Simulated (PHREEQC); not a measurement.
Solution (25 °C): 0.027 mol/kgw HF, 0.0013 mol/kgw (NH4)2SiF6 and 0.047 mol/kgw HBF4. Closed to the air; pH follows from the charge balance.

All values are PHREEQC results (ion-association model, phreeqc.dat), not measurements.

### Question
Give the saturation index SI = log(IAP/K) of Chalcedony (SiO2), SiO2(a) (SiO2), Quartz (SiO2), before anything precipitates. Which could form?

### Answer
Chalcedony -4.23; SiO2(a) -5.07; Quartz -3.80. All of them are undersaturated. (pH 1.39.)

SiF6-2 is the database's only silicon fluoride. Real BF4- forms and hydrolyses slowly; the run takes it at equilibrium.

A positive SI says that a solid can form, not how fast.
